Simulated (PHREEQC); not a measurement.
A solution holds 0.0014 mol LiOH, 0.0018 mol H4SiO4 and 0.0012 mol Na2CO3 per kg of water, at 25 °C. Closed to the air; pH follows from the charge balance.

All values are PHREEQC results (ion-association model, phreeqc.dat), not measurements.

Question: Give the saturation index SI = log(IAP/K) of Quartz (SiO2), SiO2(a) (SiO2), Chalcedony (SiO2), before anything precipitates. Which could form?

Answer: Quartz +0.47; SiO2(a) -0.80; Chalcedony +0.04. Supersaturated: Quartz, Chalcedony. (pH 10.48.)

A positive SI says that a solid can form, not how fast.
